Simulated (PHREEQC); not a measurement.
0.23 mol of Quartz (SiO2) reacts with 1 kg of water at 60 °C by the database's rate law, with 4 m² per mol, salt factor 1. Oxygen is held at 0.21 atm. CO2 is held at log p = -3.4 (atm). Precipitation was switched off in this run.

Base run: PHREEQC, ion-association model, phreeqc.dat. Each further column changes one thing. The table gives dissolved Si (mol/kgw).

```
time (s)     base  surface area ten times larger  temperature from 60 to 75 °C
--------  -------  -----------------------------  ----------------------------
1880000   1.58e-6                        1.55e-5                       6.39e-6
3750000   3.16e-6                        3.02e-5                       1.27e-5
7500000   6.29e-6                        5.73e-5                       2.50e-5
9380000   7.84e-6                        6.98e-5                       3.11e-5
1.12e7    9.38e-6                        8.17e-5                       3.70e-5
1.50e7    1.24e-5                       0.000104                       4.86e-5
1.69e7    1.40e-5                       0.000114                       5.44e-5
2.06e7    1.70e-5                       0.000133                       6.55e-5
2.25e7    1.85e-5                       0.000141                       7.09e-5
2.44e7    2.00e-5                       0.000150                       7.63e-5
2.81e7    2.29e-5                       0.000165                       8.68e-5
3.00e7    2.44e-5                       0.000172                       9.20e-5
```

Constants without temperature data keep their 25 °C values here.
